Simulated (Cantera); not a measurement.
Source: NASA polynomial tables (part measured, part estimated), evaluated in Cantera. Values are per mole of reaction as written; species without (g) are pure solids or liquids, kept so even where they would boil at 1 bar. VN, VO: taken at fixed stoichiometry.

N2O(g) + VN → VO + 3 N(g)

| T (K) | ΔH° (kJ) | ΔS° (J/K) | ΔG° (kJ) | log10 K |
|---|---|---|---|---|
| 473 | 1126.5 | 254.2 | 1006.2 | -111.12 |
| 673 | … | … | … | … |
| 873 | … | … | … | … |
| 1073 | 1136.6 | 268.5 | 848.5 | -41.31 |
| 1273 | … | … | … | … |

Problem. Fill in the missing entries.

Solution. 
- 673, ΔH° (kJ): 1130.5
- 673, ΔS° (J/K): 261.3
- 673, ΔG° (kJ): 954.6
- 673, log10 K: -74.09
- 873, ΔH° (kJ): 1133.7
- 873, ΔS° (J/K): 265.5
- 873, ΔG° (kJ): 901.9
- 873, log10 K: -53.96
- 1273, ΔH° (kJ): 1139.2
- 1273, ΔS° (J/K): 270.7
- 1273, ΔG° (kJ): 794.6
- 1273, log10 K: -32.60
